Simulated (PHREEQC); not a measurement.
Make-up at 20 °C: 0.058 mol/kgw NiSO4. Closed to the air; pH follows from the charge balance.

The numbers come from PHREEQC with the ion-association model, wateq4f.dat.

### Question
Give the saturation index SI = log(IAP/K) of Morenosite (NiSO4:7H2O), Ni4(OH)6SO4 (Ni4(OH)6SO4), before anything precipitates. Which could form?

### Answer
Morenosite -1.48; Ni4(OH)6SO4 -4.97. All of them are undersaturated. (pH 6.12.)

A positive SI says that a solid can form, not how fast.
